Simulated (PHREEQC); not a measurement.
## Sulfide liquor: speciation

Solution (25 °C): 0.00023 mol H2S, 0.022 mol NaHCO3 and 0.0013 mol TMAH per kg of water. Closed to the air; pH follows from the charge balance.

All values are PHREEQC results (ion-association model, wateq4f.dat), not measurements.

Task: Give the saturation index SI = log(IAP/K) of Nahcolite (NaHCO3), Natron (Na2CO3:10H2O), before anything precipitates. Which could form?

Result: Nahcolite -2.93; Natron -5.43. All of them are undersaturated. (pH 8.79.)

(CH3)4N+ isn't in the database: it is added as a free cation with an ion size of 4 Å.
